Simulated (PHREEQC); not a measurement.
PHREEQC input (ion-association model, phreeqc.dat):

```
SOLUTION 1
  temp 15
  units mol/kgw
  pH 7 charge
  S(6) 0.134
  N(5) 0.081
  Fe(3) 0.027
  Cu(2) 0.091
  C(4) 0.0022
  Li 0.0044
END
```

Output (species under 1e-12 mol/kgw left out):

```
Initial solution 1.

-----------------------------Solution composition------------------------------

	Elements           Molality       Moles

	C(4)              2.200e-03   2.200e-03
	Cu(2)             9.100e-02   9.100e-02
	Fe(3)             2.700e-02   2.700e-02
	Li                4.400e-03   4.400e-03
	N(5)              8.100e-02   8.100e-02
	S(6)              1.340e-01   1.340e-01

----------------------------Description of solution----------------------------

                                       pH  =   1.477      Charge balance
                                       pe  =   4.000
    Specific Conductance (µS/cm,  15°C)  = 19190
                        Density (g/cm³)  =   1.02121
                               Volume (L)  =   1.00410
                        Activity of water  =   0.995
                 Ionic strength (mol/kgw)  =   3.040e-01
                       Mass of water (kg)  =   1.000e+00
                 Total alkalinity (eq/kg)  =  -1.356e-01
                       Total CO2 (mol/kg)  =   2.200e-03
                       Temperature (°C)  =  15.00
                  Electrical balance (eq)  =   6.960e-12
 Percent error, 100*(Cat-|An|)/(Cat+|An|)  =   0.00
                               Iterations  =  12
                                  Total H  = 1.110942e+02
                                  Total O  = 5.628968e+01

----------------------------Distribution of species----------------------------

                                               Log       Log       Log    mole V
   Species          Molality    Activity  Molality  Activity     Gamma  cm³/mol

   H+              4.255e-02   3.337e-02    -1.371    -1.477    -0.105      0.00
   H2O             5.551e+01   9.945e-01     1.744    -0.002     0.000     18.03
C(4)          2.200e-03
   CO2             2.200e-03   2.359e-03    -2.658    -2.627     0.030     33.93
   CuHCO3+         3.225e-07   2.376e-07    -6.492    -6.624    -0.133     (0)
   (CO2)2          6.713e-08   7.200e-08    -7.173    -7.143     0.030     67.86
   HCO3-           3.701e-08   2.680e-08    -7.432    -7.572    -0.140     25.01
   CuCO3           2.653e-12   2.845e-12   -11.576   -11.546     0.030     (0)
Cu(2)         9.100e-02
   Cu+2            6.016e-02   1.769e-02    -1.221    -1.752    -0.532    -25.65
   CuSO4           3.084e-02   3.307e-02    -1.511    -1.481     0.030     11.64
   CuHCO3+         3.225e-07   2.376e-07    -6.492    -6.624    -0.133     (0)
   CuOH+           7.633e-09   5.272e-09    -8.117    -8.278    -0.161     (0)
   Cu2(OH)2+2      1.476e-11   4.354e-12   -10.831   -11.361    -0.530     (0)
   CuCO3           2.653e-12   2.845e-12   -11.576   -11.546     0.030     (0)
Fe(3)         2.700e-02
   FeSO4+          1.801e-02   1.288e-02    -1.745    -1.890    -0.145     (0)
   FeHSO4+2        3.981e-03   1.174e-03    -2.400    -2.930    -0.530     (0)
   Fe(SO4)2-       3.612e-03   2.662e-03    -2.442    -2.575    -0.133     (0)
   Fe+3            1.337e-03   1.502e-04    -2.874    -3.823    -0.949     (0)
   FeOH+2          6.002e-05   1.572e-05    -4.222    -4.804    -0.582     (0)
   Fe2(OH)2+4      1.347e-06   1.019e-08    -5.871    -7.992    -2.121     (0)
   Fe(OH)2+        1.447e-07   1.047e-07    -6.840    -6.980    -0.140     (0)
   Fe3(OH)4+5      1.194e-09   5.796e-13    -8.923   -12.237    -3.314     (0)
Li            4.400e-03
   Li+             4.214e-03   3.103e-03    -2.375    -2.508    -0.133     -0.67
   LiSO4-          1.862e-04   1.332e-04    -3.730    -3.875    -0.145     (0)
N(5)          8.100e-02
   NO3-            8.100e-02   5.357e-02    -1.092    -1.271    -0.180     28.88
S(6)          1.340e-01
   SO4-2           3.863e-02   9.835e-03    -1.413    -2.007    -0.594     14.68
   HSO4-           3.514e-02   2.589e-02    -1.454    -1.587    -0.133     39.89
   CuSO4           3.084e-02   3.307e-02    -1.511    -1.481     0.030     11.64
   FeSO4+          1.801e-02   1.288e-02    -1.745    -1.890    -0.145     (0)
   FeHSO4+2        3.981e-03   1.174e-03    -2.400    -2.930    -0.530     (0)
   Fe(SO4)2-       3.612e-03   2.662e-03    -2.442    -2.575    -0.133     (0)
   LiSO4-          1.862e-04   1.332e-04    -3.730    -3.875    -0.145     (0)

------------------------------Saturation indices-------------------------------

  Phase               SI** log IAP   log K(288 K,   1 atm)

  CO2(g)           -1.29     -2.63   -1.34  CO2
  Fe(OH)3(a)       -4.29      0.60    4.89  Fe(OH)3
  Goethite          1.23      0.60   -0.63  FeOOH
  H2(g)           -10.99    -14.06   -3.07  H2
  H2O(g)           -1.77     -0.00    1.77  H2O
  Hematite          4.43      1.21   -3.22  Fe2O3
  O2(g)           -64.79    -67.61   -2.81  O2

**For a gas, SI = log10(fugacity). Fugacity = pressure * phi / 1 atm.
  For ideal gases, phi = 1.
```

This is a speciation only: nothing precipitates in the calculation. Examples of supersaturated solids here: Hematite (slow to form), Goethite (slow to form). Others may be too. Species that the database lacks are ignored. Rows of some solids may be left out of the saturation table. The pe isn't typed and stays at its default of 4, so the indices of metals, sulfur and redox gases mean little. The printed conductance leaves out ions that have no diffusion coefficient in the database. Solids whose constants lack an enthalpy keep their 25 °C log K in the table.
